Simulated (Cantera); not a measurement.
An adiabatic, constant-volume homogeneous reactor starts with CH₄ : CO : O₂ : N₂ = 1 : 0.054 : 1.07 : 7.89 (molar parts), equivalence ratio 1.9, at 1750 K and 0.563 atm. Integrator tolerance rtol = 1e-08.

Detailed kinetics in Cantera: GRI-Mech 3.0 (53 species, 325 reactions).

### Question
What does this change do: N2 7.89 to 2.7 parts?

### Answer
```tsv
quantity	before	after
time of steepest temperature rise	0.424 ms	0.211 ms
temperature at 0.400 s	2629 K	2964 K
equilibrium temperature	2629 K	2964 K
x(CH₄) at 0.400 s	1.08e-12 (gas-phase equilibrium 1.22e-12)	3.60e-12 (gas-phase equilibrium 4.18e-12)
x(CO) at 0.400 s	0.0828 (gas-phase equilibrium 0.0828)	0.156 (gas-phase equilibrium 0.156)
x(O₂) at 0.400 s	0.000123 (gas-phase equilibrium 0.000123)	0.00120 (gas-phase equilibrium 0.00120)
x(CH₂CO) at 0.400 s	<1e-12 (gas-phase equilibrium <1e-12)	<1e-12 (gas-phase equilibrium <1e-12)
x(H₂O₂) at 0.400 s	8.53e-9 (gas-phase equilibrium 8.53e-9)	9.10e-8 (gas-phase equilibrium 9.10e-8)
x(CH₂) at 0.400 s	<1e-12 (gas-phase equilibrium <1e-12)	1.28e-11 (gas-phase equilibrium 1.32e-11)
x(CO₂) at 0.400 s	0.0126 (gas-phase equilibrium 0.0126)	0.0202 (gas-phase equilibrium 0.0202)
```

### Question
What does this change do: 0.021 parts C2H6 added?

### Answer
```csv
quantity,before,after
time of steepest temperature rise,0.424 ms,0.229 ms
temperature at 0.400 s,2629 K,2612 K
equilibrium temperature,2629 K,2612 K
x(CH₄) at 0.400 s,1.08e-12 (gas-phase equilibrium 1.22e-12),1.61e-12 (gas-phase equilibrium 1.80e-12)
x(CO) at 0.400 s,0.0828 (gas-phase equilibrium 0.0828),0.0866 (gas-phase equilibrium 0.0866)
x(O₂) at 0.400 s,0.000123 (gas-phase equilibrium 0.000123),8.34e-5 (gas-phase equilibrium 8.34e-5)
x(CH₂CO) at 0.400 s,<1e-12 (gas-phase equilibrium <1e-12),<1e-12 (gas-phase equilibrium <1e-12)
x(H₂O₂) at 0.400 s,8.53e-9 (gas-phase equilibrium 8.53e-9),6.55e-9 (gas-phase equilibrium 6.55e-9)
x(CH₂) at 0.400 s,<1e-12 (gas-phase equilibrium <1e-12),<1e-12 (gas-phase equilibrium <1e-12)
x(CO₂) at 0.400 s,0.0126 (gas-phase equilibrium 0.0126),0.0118 (gas-phase equilibrium 0.0118)
```
